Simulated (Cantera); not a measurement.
A Cantera script and what it prints.

```python
import numpy as np
import cantera as ct

gas_names = """
    O3
""".split()
cond_names = """
    Mg(cr) Mg(L) MgO(s) MgO(L)
""".split()


# ... load() reads the species with a 1 bar reference pressure and builds the phases ...
species = {s.name: s for s in load("nasa_gas.yaml", gas_names) + load("nasa_condensed.yaml", cond_names)}
# Each term lists the table entries of one substance; the one whose range holds T is used.
reactions = {
    '3 Mg + O3(g) = 3 MgO':
        [(-3, ['Mg(cr)', 'Mg(L)']), (-1, ['O3']), (3, ['MgO(s)', 'MgO(L)'])],
}


def pick(names, T):
    return next(species[n] for n in names if species[n].thermo.min_temp <= T <= species[n].thermo.max_temp)


results = []
for label, terms in reactions.items():
    print(label)
    print("     T/K   dH/kJ  dS/(J/K)   dG/kJ   log10 K")
    for T in [1023, 1098, 1173, 1248, 1323, 1398, 1473, 1548]:
        used = [(nu, pick(names, T)) for nu, names in terms]
        dH = sum(nu * s.thermo.h(T) for nu, s in used) / 1e6
        dS = sum(nu * s.thermo.s(T) for nu, s in used) / 1e3
        dG = dH - T * dS / 1e3
        logK = -dG * 1e6 / (ct.gas_constant * T * np.log(10))
        results.append((label, T, dH, dS, dG, logK, [s.name for _, s in used]))
        print(f"{T:8g} {dH:8.1f} {dS:8.1f} {dG:8.1f} {logK:8.2f}")
```

Result:

```
3 Mg + O3(g) = 3 MgO
     T/K   dH/kJ  dS/(J/K)   dG/kJ   log10 K
    1023  -1968.3   -278.4  -1683.5    85.96
    1098  -1968.6   -278.6  -1662.6    79.09
    1173  -1968.8   -278.8  -1641.7    73.11
    1248  -1968.9   -278.9  -1620.8    67.84
    1323  -1969.0   -279.0  -1599.9    63.17
    1398  -1969.0   -279.0  -1579.0    59.00
    1473  -1969.1   -279.0  -1558.0    55.25
    1548  -1969.1   -279.1  -1537.1    51.87
```

Cantera with NASA thermochemical tables; ideal gases at 1 bar, condensed phases pure. Condensed species are held in their standard states even where they would react or evaporate.
